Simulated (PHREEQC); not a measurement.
PHREEQC input (Pitzer model, pitzer.dat):

```
SOLUTION 1
  temp 25
  units mol/kgw
  pH 7 charge
  C(4) 2
  Na 4
  S(6) 0.13
  K 0.41
  Br 0.15
END
```

Output (species under 1e-10 mol/kgw left out):

```
Initial solution 1.

-----------------------------Solution composition------------------------------

	Elements           Molality       Moles

	Br                1.500e-01   1.500e-01
	C(4)              2.000e+00   2.000e+00
	K                 4.100e-01   4.100e-01
	Na                4.000e+00   4.000e+00
	S(6)              1.300e-01   1.300e-01

----------------------------Description of solution----------------------------

                                       pH  =  11.912      Charge balance
                                       pe  =   4.000
    Specific Conductance (µS/cm,  25°C)  = 104881
                        Density (g/cm³)  =   1.20435
                               Volume (L)  =   1.04009
                        Activity of water  =   0.916
                 Ionic strength (mol/kgw)  =   6.532e+00
                       Mass of water (kg)  =   1.000e+00
                 Total alkalinity (eq/kg)  =   4.000e+00
                       Total CO2 (mol/kg)  =   2.000e+00
                       Temperature (°C)  =  25.00
                  Electrical balance (eq)  =   8.649e-14
 Percent error, 100*(Cat-|An|)/(Cat+|An|)  =   0.00
                               Iterations  =  19
                         Gamma iterations  =   5
                      Osmotic coefficient  =   0.72610
                         Density of water  =   0.99704
                                  Total H  = 1.110283e+02
                                  Total O  = 6.203415e+01

----------------------------Distribution of species----------------------------

                                                    MacInnes  MacInnes
                                MacInnes       Log       Log       Log    mole V
   Species          Molality    Activity  Molality  Activity     Gamma  cm³/mol

   OH-             7.930e-03   7.575e-03    -2.101    -2.121    -0.020      5.39
   H2O             5.551e+01   9.161e-01     1.744    -0.038     0.000     18.07
Br            1.500e-01
   Br-             1.500e-01   1.117e-01    -0.824    -0.952    -0.128     26.20
C(4)          2.000e+00
   CO3-2           1.992e+00   7.114e-02     0.299    -1.148    -1.447      9.45
   HCO3-           7.930e-03   1.902e-03    -2.101    -2.721    -0.620     37.93
   CO2             2.679e-09   5.579e-09    -8.572    -8.253     0.319     34.43
K             4.100e-01
   K+              4.100e-01   2.428e-01    -0.387    -0.615    -0.227     12.36
Na            4.000e+00
   Na+             4.000e+00   1.715e+00     0.602     0.234    -0.368      1.37
S(6)          1.300e-01
   SO4-2           1.300e-01   2.859e-03    -0.886    -2.544    -1.658     26.85

------------------------------Saturation indices-------------------------------

  Phase               SI** log IAP   log K(298 K,   1 atm)

  Arcanite         -1.89     -3.77   -1.88  K2SO4
  Burkeite         -4.06     -4.83   -0.77  Na6CO3(SO4)2
  CO2(g)           -6.79     -8.25   -1.47  CO2
  Glaserite        -2.89     -6.70   -3.80  NaK3(SO4)2
  H2O(g)           -1.54     -0.04    1.50  H2O
  Kalicinite       -3.73    -13.67   -9.94  KHCO3
  Mirabilite       -1.22     -2.46   -1.24  Na2SO4:10H2O
  Misenite        -83.39    -94.20  -10.81  K8H6(SO4)7
  Nahcolite        -2.08    -12.83  -10.74  NaHCO3
  Natron           -0.23     -1.06   -0.82  Na2CO3:10H2O
  Thenardite       -1.77     -2.08   -0.30  Na2SO4
  Trona            -2.20    -13.58  -11.38  Na3H(CO3)2:2H2O

**For a gas, SI = log10(fugacity). Fugacity = pressure * phi / 1 atm.
  For ideal gases, phi = 1.
```

This is a speciation only: nothing precipitates in the calculation. In brines, pH and single-ion activities rest on the MacInnes convention. Rows of some solids may be left out of the saturation table. The pe isn't typed and stays at its default of 4, so the indices of metals, sulfur and redox gases mean little.
